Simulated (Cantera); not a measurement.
Source: NASA polynomial tables (part measured, part estimated), evaluated in Cantera. Values are per mole of reaction as written; species without (g) are pure solids or liquids, kept so even where they would boil at 1 bar. TiN, TiC: taken at fixed stoichiometry.

Problem. Between 1523 and 2323 K, where is each reaction favourable under standard conditions?
- 4 Ti₂O₃ + N₂(g) ⇌ 8 TiO(g) + 2 NO₂(g)
- 3 TiN + 4 O₃(g) ⇌ 3 TiO₂ + 3 NO₂(g)
- NO(g) + TiC ⇌ TiN + O(g) + C

Solution. 
- 4 Ti₂O₃ + N₂(g) ⇌ 8 TiO(g) + 2 NO₂(g): ΔG° is 4000 kJ at 1523 K and 2853 kJ at 2323 K; it stays positive (K < 1). ΔH° is 5742 kJ and ΔS° 1244 J/K at 2323 K.
- 3 TiN + 4 O₃(g) ⇌ 3 TiO₂ + 3 NO₂(g): ΔG° is -2023 kJ at 1523 K and -1902 kJ at 2323 K; it stays negative (K > 1). ΔH° is -2100 kJ and ΔS° -85 J/K at 2323 K.
- NO(g) + TiC ⇌ TiN + O(g) + C: ΔG° is 53 kJ at 1523 K and 71 kJ at 2323 K; it stays positive (K < 1). ΔH° is 24 kJ and ΔS° -20 J/K at 2323 K.
